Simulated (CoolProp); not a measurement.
The fluid at 351.23 K and 1.03 MPa is compressed adiabatically to 2.65 MPa with isentropic efficiency 0.75. The same conditions are run with several fluids, on thermodynamics alone (safety and materials aside).

Model: reference Helmholtz-energy equation of state of each fluid (R407C: Lemmon 2003; CHF3 (R23): Penoncello 2003; ethane: Bücker 2006; dry air: Lemmon 2000; nitrogen: Span 2000), in CoolProp. Blends and air are pseudo-pure fits.

### Question
Rank R407C, CHF3 (R23), ethane, dry air, nitrogen by work (kJ/kg), highest first.

### Answer
nitrogen (152), dry air (146), ethane (123), CHF3 (R23) (53.5), R407C (39.6)

```csv
fluid,final temperature (K),final density (kg/m³)
R407C,403.7,79.8
CHF3 (R23),420.0,56.3
ethane,416.1,24.7
dry air,494.9,18.5
nitrogen,495.6,17.8
```
